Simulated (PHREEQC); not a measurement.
Synthetic water in mmol/kgw, 25 °C, pH 2.66, pe 11.6: Na 4.73; K 13.3; Ca 6.03; Mg 5.38; Cl 8.18; S(6) 17.9; Li 0.0579; Zn 0.217; Sr 0.165; Cu(2) 0.0179; Br 0.014.

Cl is adjusted to close the charge balance.
Valence states are taken as typed.

Computed with PHREEQC (ion-association model, phreeqc.dat).

Precipitation was switched off in this run.

**Question.** What ionic strength, density, specific conductance does the model give?

**Answer.** ionic strength 0.0556 mol/kgw; density 1.000 g/cm³; specific conductance 4630 µS/cm.

**Question.** In which forms is Ca present?

**Answer.** Ca+2 69 %, CaSO4 30 %, CaHSO4+ 0.5 % of the Ca.

Saturation is exceeded, for instance for Celestite; the values hold only as long as no solid forms. Complexes and solids missing from the database can't appear.
